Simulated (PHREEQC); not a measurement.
2.9 g of hydrous ferric oxide (600 m²/g; 0.2 weak and 0.005 strong sites per Fe, Dzombak-Morel constants, diffuse double layer) in 1 kg of water with 0.001 mol/kgw of an inert sodium salt and 0.0051 mol NaAsO2, at 25 °C; the pH is set by adding NaOH or the inert anion's acid. The system is closed to oxygen. The system is closed to CO2. No solid was allowed to form.

Base run: PHREEQC, ion-association model, wateq4f.dat. Each further column changes one thing. The table gives As sorbed (%).

```
pH     base  oxide from 2.9 to 14 g/kgw  0.0022 mol/kgw ZnCl2 added
-----  ----  --------------------------  --------------------------
4      98.0                       100.0                        97.0
4.67   99.1                       100.0                        98.8
5.33   99.5                       100.0                        99.4
6      99.6                       100.0                        99.5
6.67   99.6                       100.0                        99.4
7.33   99.6                       100.0                        98.5
8.67   99.5                       100.0                        89.1
9.33   99.1                           …                           …
10     96.9                           …                        66.7
10.67  89.2                           …                           …
11.33  70.8                        96.1                        31.4
12     33.2                        74.1                        11.2
```

### Question
Some entries are withheld; supply them.

### Answer

- 9.33, oxide from 2.9 to 14 g/kgw: 99.9
- 9.33, 0.0022 mol/kgw ZnCl2 added: 81.0
- 10, oxide from 2.9 to 14 g/kgw: 99.8
- 10.67, oxide from 2.9 to 14 g/kgw: 99.3
- 10.67, 0.0022 mol/kgw ZnCl2 added: 48.9

 In at least one series the solution becomes supersaturated in solids that the run did not let form, among them Zincite(c), Zn5(OH)8Cl2.
